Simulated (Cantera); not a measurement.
**Stirred combustor or abatement burner**

A perfectly stirred reactor is fed with 1.65 % CH4, 8.03 % O2, 88.4 % N2, 1.97 % H2, equivalence ratio 0.53, at 1.38 atm; it is adiabatic with a 800 K inlet, and is followed from long to short residence time, starting on the burning branch (τ in s: 0.034, 0.016, 0.0077, 0.0036, 0.0017, 0.00081, 0.00038, 0.00018, 8.5e-05, 4e-05).

Detailed kinetics in Cantera: GRI-Mech 3.0 (53 species, 325 reactions).

```csv
τ (s),T (K),x CH4,x O2,x C2H2,x N2O,x CH2CO,x H2O2
0.034,1328,5.53e-5,0.0383,3.63e-9,8.39e-7,2.92e-8,3.38e-7
0.016,1323,9.13e-5,0.0386,4.06e-9,6.86e-7,4.54e-8,4.80e-7
0.0077,1314,0.000152,0.0391,4.72e-9,5.40e-7,7.15e-8,6.69e-7
0.0036,1298,0.000273,0.0400,6.61e-9,3.92e-7,1.30e-7,9.44e-7
0.0017,1264,0.000620,0.0422,1.67e-8,2.28e-7,3.73e-7,1.39e-6
0.00081,800,0.0165,0.0803,<1e-12,<1e-12,<1e-12,<1e-12
0.00038,800,0.0165,0.0803,<1e-12,<1e-12,<1e-12,<1e-12
0.00018,800,0.0165,0.0803,<1e-12,<1e-12,<1e-12,<1e-12
8.5e-5,800,0.0165,0.0803,<1e-12,<1e-12,<1e-12,<1e-12
4.0e-5,800,0.0165,0.0803,<1e-12,<1e-12,<1e-12,<1e-12
```
x: mole fraction; the columns are a selection and need not sum to one.
